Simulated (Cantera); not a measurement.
What does this Cantera script print?

```python
import numpy as np
import cantera as ct

gas_names = """
    C CN CO CO2 C2 CCN CNC C2N2 C2O C3 C3O2 C4 C4N2 C5 N NCO NO NO2 NO3 N2 N2O O O2 O3 Si SiC SiC2 SiN
    SiO SiO2 Si2 Si2C Si2N Si3
""".split()
cond_names = """
    C(gr) Si(cr) Si(L) SiC(b) SiO2(Lqz) SiO2(hqz) SiO2(L) Si2N2O(s) Si3N4(a)
""".split()


# ... load() reads the species with a 1 bar reference pressure and builds the phases ...
atoms = {
    'SiC': {'Si': 1, 'C': 1},
    'CO2': {'C': 1, 'O': 2},
    'N2': {'N': 2},
}
top_T = {'C(gr)': 4500, 'SiC(b)': 3050, 'Si2N2O(s)': 2100, 'Si3N4(a)': 2400}  # K; cautious upper limits of use, not melting points


# ... equilibrate(T, P, feed) seeds the gas with the atoms and calls Mixture.equilibrate('TP', solver="vcs", rtol=1e-11, max_steps=5000) ...
results = []
feed = {'SiC': 1, 'CO2': 1.6, 'N2': 30}  # mol
P = 6000  # Pa
for T in [925, 1025, 1125, 1225, 1325, 1425, 1525, 1625, 1725, 1825, 1925, 2025, 2125]:
    mix = equilibrate(T, P, feed)
    results.append((T, P, feed, dict(zip(mix.species_names, mix.species_moles))))

top = {s: max(r[3][s] / sum(r[3][g] for g in gas_names) for r in results) for s in gas_names}
cols = sorted((s for s in top if top[s] > 1e-06), key=lambda s: -top[s])[:7]
seen = [c for c in cond_names if any(r[3].get(c, 0) > 1e-12 for r in results)]
print("log10 of partial pressures in bar; condensed amounts in mol")
print(f"{'T/K':>10s}" + "".join(f"{s[:9]:>10s}" for s in cols + seen))
for T, P, feed, n in results:
    ng = sum(n[g] for g in gas_names)
    print(f"{T:10.4g}" + "".join(f"{np.log10(max(n[s] / ng * P / 1e5, 1e-99)):10.3f}" for s in cols)
          + "".join(f"{n.get(c, 0):10.4g}" for c in seen))
```

It prints:

```
log10 of partial pressures in bar; condensed amounts in mol
       T/K        N2        CO       SiO        Si       CO2       SiN      Si2C     C(gr)    SiC(b) SiO2(hqz) Si2N2O(s)
       925    -1.239    -2.643   -18.166   -32.469    -4.807   -31.256   -49.660     1.408         0         1         0
      1025    -1.239    -2.637   -14.378   -26.255    -5.738   -25.480   -39.258     1.401         0         1         0
      1125    -1.239    -2.637   -11.270   -21.150    -6.507   -20.735   -30.715       1.4         0         1         0
      1225    -1.258    -2.314    -9.174   -17.879    -6.328   -17.776   -25.744         0         0    0.0665    0.4668
      1325    -1.258    -2.314    -7.547   -15.403    -6.301   -15.556   -22.546         0         0   0.06648    0.4668
      1425    -1.258    -2.314    -6.153   -13.278    -6.276   -13.652   -19.805         0         0   0.06635    0.4666
      1525    -1.259    -2.314    -4.947   -11.436    -6.254   -12.002   -17.431         0         0   0.06445    0.4647
      1625    -1.259    -2.315    -3.893    -9.823    -6.235   -10.557   -15.355         0         0   0.04355    0.4439
      1725    -1.261    -2.317    -3.432    -7.932    -7.153    -8.816   -11.657         0         0         0       0.4
      1825    -1.263    -2.335    -3.096    -6.180    -8.129    -7.196    -8.096         0   0.07903         0    0.2415
      1925    -1.266    -2.363    -2.841    -5.330    -8.339    -6.467    -7.036         0    0.1985         0         0
      2025    -1.266    -2.362    -2.844    -4.694    -8.605    -5.937    -6.211         0    0.1932         0         0
      2125    -1.266    -2.359    -2.854    -4.124    -8.844    -5.463    -5.471         0    0.1739         0         0
```

Method: chemical equilibrium by Gibbs-energy minimisation in Cantera with the NASA 1993 tables (ideal gas, pure condensed phases). N2 is the only nitrogen source here; it is nearly inert below about 1500 K, so the nitride shown seldom forms there in practice. Mutual solubility and eutectic melting of coexisting phases are not modelled. The tables' values for SiN are old estimates; treat these amounts as uncertain. The tables hold silica as quartz up to 1696 K and as liquid above; real silica turns to tridymite and cristobalite and melts near 1996 K.
